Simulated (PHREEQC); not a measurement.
Predominance of Cu at 25 °C: total Cu 7e-05 mol/kgw, F 0.017, in an inert sodium salt; pH is set by adding NaOH or an inert acid, and the ionic strength runs from 0.052 to 0.19 mol/kgw over the map. No CO2 enters from the air. The second axis is pe, inside the stability field of water, with full redox equilibrium. Solids allowed: Tenorite, CuF2:2H2O, CuMetal, Cuprite. Others were left out.  Each point names the form that holds most of the Cu.

All values are PHREEQC results (ion-association model, wateq4f.dat), not measurements.

Question: Which form predominates at each of these points? (1) pH 2, pe 0.5 (Eh 0.03 V); (2) pH 9, pe 0.5 (Eh 0.03 V); (3) pH 2, pe 12.5 (Eh 0.74 V).

Answer: (1) CuMetal (solid); (2) Cuprite (solid); (3) Cu+2.

Phases and species missing from the database can't appear, and slow reactions may keep a real system off this map.
